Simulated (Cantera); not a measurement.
Gas-phase reforming

An isothermal, constant-pressure homogeneous reactor starts with 34.4 % CH4, 65.4 % CO2, 0.127 % N2, at 2050 K and 21.0 bar.

Cantera simulation using GRI-Mech 3.0 (53 species, 325 reactions); the numbers are that mechanism's predictions, not measurements. The pressure lies above the range GRI-Mech 3.0 was tuned for (to about 10 atm).

```tsv
t (s)	x CH4	x CO2	x HCO	x H2O2	x HO2	x CH2O
8.00e-5	0.0528	0.322	4.22e-7	2.37e-10	8.42e-11	5.39e-5
0.000207	0.0203	0.195	5.01e-7	4.98e-10	1.01e-10	3.89e-5
0.000533	0.0141	0.136	6.05e-7	3.38e-10	5.70e-11	1.81e-5
0.00138	0.0109	0.0944	7.41e-7	1.66e-10	2.48e-11	7.22e-6
0.00355	0.00633	0.0672	8.66e-7	8.62e-11	1.21e-11	3.06e-6
0.00917	0.00171	0.0551	9.30e-7	5.92e-11	8.14e-12	1.61e-6
0.0237	1.83e-5	0.0532	9.44e-7	5.61e-11	7.68e-12	1.27e-6
0.0611	1.28e-6	0.0532	9.45e-7	5.62e-11	7.68e-12	1.27e-6
0.158	1.28e-6	0.0532	9.45e-7	5.62e-11	7.68e-12	1.27e-6
0.407	1.28e-6	0.0532	9.45e-7	5.62e-11	7.68e-12	1.27e-6
1.05	1.28e-6	0.0532	9.45e-7	5.62e-11	7.68e-12	1.27e-6
2.71	1.28e-6	0.0532	9.45e-7	5.62e-11	7.68e-12	1.27e-6
7.00	1.28e-6	0.0532	9.45e-7	5.62e-11	7.68e-12	1.27e-6
```
x: mole fraction; the columns are a selection and need not sum to one.

Equilibrium at this temperature and pressure: CH4 1.37e-6, CO2 0.0532, HCO 9.45e-7, H2O2 5.62e-11, HO2 7.68e-12, CH2O 1.27e-6 (gas phase only).
